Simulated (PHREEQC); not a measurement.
PHREEQC input (ion-association model, wateq4f.dat):

```
SOLUTION_MASTER_SPECIES
  An  An-  0  An  62.0  # stands for a non-complexing anion
SOLUTION_SPECIES
  An- = An-
    -log_k 0
    -gamma 3.0 0
PHASES
  Fix_H+
    H+ = H+
    -log_k 0
SOLUTION 1
  temp 25
  units mmol/kgw
  pH 7 charge
  As(5) 0.83
  Na 11.66
  S(6) 0.049
  Zn 0.049
  Cl 0.0142
  Ca 0.0071
  An 10
END
SELECTED_OUTPUT 1
  -reset false
  -pH true
  -pe true
  -ionic_strength true
  -water true
  -totals As Ca Cl Na S Zn As(3) As(5) S(-2) S(6)
  -molalities Hfo_wOH Hfo_wOH2+ Hfo_wO- Hfo_sOH Hfo_sOH2+ Hfo_sO- Hfo_sOZn+ Hfo_wOZn+ Hfo_sOHCa+2 Hfo_wOCa+
    Hfo_wH2AsO4 Hfo_wHAsO4- Hfo_wOHAsO4-3 Hfo_wSO4- Hfo_wOHSO4-2
  -saturation_indices Gypsum Portlandite Zn(OH)2-a Zn4(OH)6SO4 Zn5(OH)8Cl2 Ca3(AsO4)2:4w Zn3(AsO4)2:2.5w Halite Mirabilite Goslarite
USER_PUNCH 1
  -headings sigma psi
  10 PUNCH EDL("sigma", "Hfo"), EDL("psi", "Hfo")
PRINT
  -reset false
USE solution 1
SURFACE 1
  Hfo_wOH 0.00094382 600 0.42
  Hfo_sOH 2.35955e-05
EQUILIBRIUM_PHASES 1
  Fix_H+ -4 HAn 10
    -force_equality true
  O2(g) -0.68 10
END
# ... the last block is repeated for the other 12 points of pH, with NaOH or the acid as the point needs
```

Selected output (columns that matter, 13 of 13 rows; pH added in front):

```
pH	mu	As	Ca	Na	S	Zn	si_Gypsum	si_Portlandite	si_Zn(OH)2-a	si_Zn4(OH)6SO4	si_Zn5(OH)8Cl2	si_Ca3(AsO4)2:4w	si_Halite	si_Mirabilite
4	0.012005	4.6526e-06	7.0994e-06	0.01166	4.794e-05	4.8962e-05	-5.2878	-20.138	-8.9463	-26.915	-38.776	-29.507	-8.4605	-7.3808
4.67	0.011904	1.2636e-05	7.0925e-06	0.01166	4.888e-05	4.8214e-05	-5.2762	-18.798	-7.6124	-22.908	-33.446	-25.95	-8.4602	-7.3691
5.33	0.011852	3.2341e-05	7.0313e-06	0.01166	4.8986e-05	4.014e-05	-5.2775	-17.482	-6.3717	-19.264	-28.562	-22.515	-8.46	-7.3668
6	0.011802	7.0679e-05	6.9427e-06	0.01166	4.8997e-05	2.6402e-05	-5.2816	-16.147	-5.2137	-15.97	-24.112	-19.233	-8.4598	-7.3655
6.67	0.011777	0.00013557	6.8491e-06	0.01166	4.8999e-05	9.6674e-06	-5.2864	-14.812	-4.3112	-13.699	-20.939	-16.247	-8.4597	-7.3645
7.33	0.011847	0.00022499	5.7099e-06	0.01166	4.8999e-05	5.9406e-07	-5.3659	-13.572	-4.2104	-14.616	-21.755	-14.055	-8.4599	-7.3648
8	0.011977	0.0003302	2.7181e-06	0.01166	4.8999e-05	3.0328e-08	-5.6898	-12.555	-4.2193	-15.992	-23.14	-13.096	-8.4604	-7.3659
8.67	0.012138	0.0004875	4.9625e-07	0.01166	4.9e-05	3.9469e-09	-6.4304	-11.955	-4.2007	-17.259	-24.388	-13.573	-8.461	-7.3674
9.33	0.012282	0.00063612	5.4958e-08	0.01166	4.9e-05	2.9881e-09	-7.388	-11.591	-4.1069	-18.205	-25.239	-14.885	-8.4614	-7.3688
10	0.012573	0.00070934	6.5405e-09	0.011861	4.9e-05	4.9617e-09	-8.3168	-11.178	-3.8729	-18.611	-25.41	-16.258	-8.455	-7.3571
10.67	0.013424	0.00074969	9.3517e-10	0.012527	4.9e-05	1.2845e-08	-9.1747	-10.69	-3.5084	-18.499	-24.931	-17.552	-8.4342	-7.3186
11.33	0.016278	0.00078925	1.7926e-10	0.014886	4.8999e-05	6.3594e-08	-9.9354	-10.111	-3.0024	-17.814	-23.73	-18.855	-8.368	-7.1965
12	0.026701	0.00081904	6.1979e-11	0.024773	4.8999e-05	1.1101e-06	-10.533	-9.3116	-2.2542	-16.218	-21.355	-20.18	-8.1722	-6.8369
```

The database has no arsenate complexes of Zn, Ca.
